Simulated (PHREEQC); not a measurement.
Part of a PHREEQC output (ion-association model, phreeqc.dat) (species under 1e-09 mol/kgw left out):

```
Initial solution 1.

-----------------------------Solution composition------------------------------

	Elements           Molality       Moles

	Cl                1.500e-02   1.500e-02
	Fe(2)             7.500e-03   7.500e-03
	N(-3)             6.750e-02   6.750e-02
	Na                3.200e-05   3.200e-05
	S(-2)             6.750e-02   6.750e-02

----------------------------Description of solution----------------------------

                                       pH  =   8.012      Charge balance
                                       pe  =   4.000
    Specific Conductance (µS/cm,  25°C)  = 7521
                        Density (g/cm³)  =   0.99891
                               Volume (L)  =   1.00549
                        Activity of water  =   0.998
                 Ionic strength (mol/kgw)  =   6.462e-02
                       Mass of water (kg)  =   1.000e+00
                 Total alkalinity (eq/kg)  =   6.753e-02
                       Temperature (°C)  =  25.00
                  Electrical balance (eq)  =  -8.070e-14
 Percent error, 100*(Cat-|An|)/(Cat+|An|)  =  -0.00
                               Iterations  =  11
                                  Total H  = 1.113499e+02
                                  Total O  = 5.550622e+01

----------------------------Distribution of species----------------------------

                                               Log       Log       Log    mole V
   Species          Molality    Activity  Molality  Activity     Gamma  cm³/mol

   OH-             1.309e-06   1.039e-06    -5.883    -5.983    -0.100     -3.83
   H+              1.152e-08   9.718e-09    -7.938    -8.012    -0.074      0.00
   H2O             5.551e+01   9.977e-01     1.744    -0.001     0.000     18.07
Cl            1.500e-02
   Cl-             1.500e-02   1.196e-02    -1.824    -1.922    -0.098     18.28
Fe(2)         7.500e-03
   Fe(HS)3-        6.190e-03   4.991e-03    -2.208    -2.302    -0.093     (0)
   Fe(HS)2         1.310e-03   1.330e-03    -2.883    -2.876     0.006     (0)
   Fe+2            2.783e-09   1.256e-09    -8.556    -8.901    -0.345    -21.58
N(-3)         6.750e-02
   NH4+            6.459e-02   5.045e-02    -1.190    -1.297    -0.107     18.13
   NH3             2.915e-03   2.959e-03    -2.535    -2.529     0.006     24.42
Na            3.200e-05
   Na+             3.200e-05   2.593e-05    -4.495    -4.586    -0.091     -1.17
S(-2)         6.750e-02
   HS-             4.342e-02   3.447e-02    -1.362    -1.463    -0.100     20.81
   Fe(HS)3-        6.190e-03   4.991e-03    -2.208    -2.302    -0.093     (0)
   H2S             2.885e-03   2.928e-03    -2.540    -2.533     0.006     37.16
   Fe(HS)2         1.310e-03   1.330e-03    -2.883    -2.876     0.006     (0)
   S-2             9.947e-07   4.284e-07    -6.002    -6.368    -0.366     (0)

------------------------------Saturation indices-------------------------------

  Phase               SI** log IAP   log K(298 K,   1 atm)

  FeS(ppt)          1.56     -2.35   -3.92  FeS
  H2(g)           -24.07    -27.17   -3.10  H2
  H2O(g)           -1.50     -0.00    1.50  H2O
  H2S(g)           -1.48     -9.48   -7.99  H2S
  Halite           -8.08     -6.51    1.57  NaCl
  Mackinawite       2.30     -2.35   -4.65  FeS
  NH3(g)           -4.33     -2.53    1.80  NH3
  O2(g)           -35.14    -38.03   -2.89  O2
  Pyrite           30.68     12.20  -18.48  FeS2
  Sulfur           16.61     21.49    4.88  S

**For a gas, SI = log10(fugacity). Fugacity = pressure * phi / 1 atm.
  For ideal gases, phi = 1.
```

Task: What share of the S does its main species hold, and what mean charge does dissolved S carry?

Result: HS- holds 64 % of the S; over all its species the charge per S is -0.74.

This is a speciation only: nothing precipitates in the calculation. Examples of supersaturated solids here: Mackinawite, FeS(ppt). Others may be too. Complexes and solids missing from the database can't appear. Rows of some solids may be left out of the saturation table. The pe isn't typed and stays at its default of 4, so the indices of metals, sulfur and redox gases mean little. The printed conductance leaves out ions that have no diffusion coefficient in the database.
